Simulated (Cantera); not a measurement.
Input (Python, Cantera) and output of one run.

```python
import numpy as np
import cantera as ct

gas_names = """
    C CF CF2 CF3 CF4 CH CHF3 CH2 CH2F2 CH3 CH3F CH4 C2 C2F2 C2F4 C2H C2HF C2H2,acetylene C2H2,vinylidene
    C2H3,vinyl C2H4 C2H5 C2H6 C3 C3H3,propargyl C3H4,allene C3H4,propyne C3H4,cyclo- C3H5,allyl
    C3H6,propylene C3H6,cyclo- C3H7,n-propyl C3H7,i-propyl C3H8 C4 C4H2 C4H4,1,3-cyclo- C4H6,butadiene
    C4H6,2-butyne C4H6,cyclo- C4H8,1-butene C4H8,cis2-buten C4H8,tr2-butene C4H8,isobutene C4H8,cyclo-
    C4H9,n-butyl C4H9,i-butyl C4H9,s-butyl C4H9,t-butyl C4H10,isobutane C4H10,n-butane C5 C5H6,1,3cyclo-
    C5H8,cyclo- C5H10,1-pentene C5H10,cyclo- C5H11,pentyl C5H11,t-pentyl C5H12,n-pentane C5H12,i-pentane
    CH3C(CH3)2CH3 C6H2 C6H5,phenyl C6H6 C6H10,cyclo- C6H12,1-hexene C6H12,cyclo- C6H13,n-hexyl
    C7H7,benzyl C7H8 C7H14,1-heptene C7H15,n-heptyl C7H16,n-heptane C8H8,styrene C8H10,ethylbenz
    C8H16,1-octene C8H17,n-octyl C8H18,isooctane C8H18,n-octane C9H19,n-nonyl C10H8,naphthale
    C10H21,n-decyl C12H9,o-bipheny C12H10,bipheny F F2 H HF H2 H2F2 H3F3 H4F4 H5F5 H6F6 H7F7
""".split()
cond_names = """
    C(gr) C6H6(L) C7H8(L) C8H18(L),n-octa
""".split()


def load(file, names, dense=False):
    # The tables refer to 1 bar. Condensed volumes are neglected.
    table = {s.name: s for s in ct.Species.list_from_file(file)}
    out = []
    for n in names:
        d = dict(table[n].input_data)
        d["thermo"] = dict(d["thermo"], **{"reference-pressure": 1e5})
        if dense:
            d["equation-of-state"] = {"model": "constant-volume", "density": "1e6 g/cm^3"}
        out.append(ct.Species.from_dict(d))
    return out


gas = ct.Solution(thermo="ideal-gas", species=load("nasa_gas.yaml", gas_names))
cond = {s.name: ct.Solution(thermo="fixed-stoichiometry", species=[s], name=s.name)
        for s in load("nasa_condensed.yaml", cond_names, dense=True)}
atoms = {
    'CH2F2': {'C': 1, 'H': 2, 'F': 2},
    'H2': {'H': 2},
}
top_T = {'C(gr)': 4500}  # K; cautious upper limits of use, not melting points


def equilibrate(T, P, feed):
    n = {}
    for name, mol in feed.items():
        for a, k in atoms[name].items():
            n[a] = n.get(a, 0.0) + k * mol
    gas.TPX = T, P, n
    mass = sum(n.values()) * gas.mean_molecular_weight
    gas.equilibrate("TP")
    valid = [c for c in cond.values() if c.min_temp <= T <= top_T.get(c.name, c.max_temp)]
    mix = ct.Mixture([(gas, mass / gas.mean_molecular_weight)] + [(c, 0.0) for c in valid])
    mix.T, mix.P = T, P
    mix.equilibrate("TP", solver="vcs", rtol=1e-11, max_steps=5000)
    return mix


results = []
feed = {'CH2F2': 1, 'H2': 0.23}  # mol
T = 2825  # K
for P in [1, 6.8, 46, 320, 2200, 15000, 100000]:
    mix = equilibrate(T, P, feed)
    results.append((T, P, feed, dict(zip(mix.species_names, mix.species_moles))))

top = {s: max(r[3][s] / sum(r[3][g] for g in gas_names) for r in results) for s in gas_names}
cols = sorted((s for s in top if top[s] > 1e-06), key=lambda s: -top[s])[:6]
seen = [c for c in cond_names if any(r[3].get(c, 0) > 1e-12 for r in results)]
print("log10 of partial pressures in bar; condensed amounts in mol")
print(f"{'P/Pa':>10s}" + "".join(f"{s[:9]:>10s}" for s in cols + seen))
for T, P, feed, n in results:
    ng = sum(n[g] for g in gas_names)
    print(f"{P:10.4g}" + "".join(f"{np.log10(max(n[s] / ng * P / 1e5, 1e-99)):10.3f}" for s in cols)
          + "".join(f"{n.get(c, 0):10.4g}" for c in seen))
```

Output:

```
log10 of partial pressures in bar; condensed amounts in mol
      P/Pa        HF         H         F         C        H2        C3     C(gr)
         1    -6.354    -5.351    -5.456    -5.883    -8.604    -6.826         0
       6.8    -4.853    -4.575    -4.732    -5.426    -7.051    -5.455         0
        46    -3.667    -3.902    -4.217    -5.078    -5.706    -4.412         0
       320    -2.632    -3.212    -3.873    -5.063    -4.325    -4.368    0.8641
      2200    -1.742    -2.577    -3.618    -5.063    -3.055    -4.368    0.9717
   1.5e+04    -0.887    -2.043    -3.298    -5.063    -1.987    -4.368    0.9838
     1e+05    -0.054    -1.582    -2.925    -5.063    -1.065    -4.368    0.9842
```

Cantera equilibrium calculation (NASA polynomials, part measured and part estimated; ideal gas, pure solids and liquids).
